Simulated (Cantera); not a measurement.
Standard-state values (1 bar) from the NASA 1993 polynomials, evaluated with Cantera. Values are per mole of reaction as written; species without (g) are pure solids or liquids, kept so even where they would boil at 1 bar. VO: taken at fixed stoichiometry.

Between 300 and 2000 K, where is each reaction favourable under standard conditions?
- V + VO2(g) = 2 VO


- V + VO2(g) = 2 VO: ΔG° is -566 kJ at 300 K and -261 kJ at 2000 K; it stays negative (K > 1). ΔH° is -566 kJ and ΔS° -153 J/K at 2000 K.
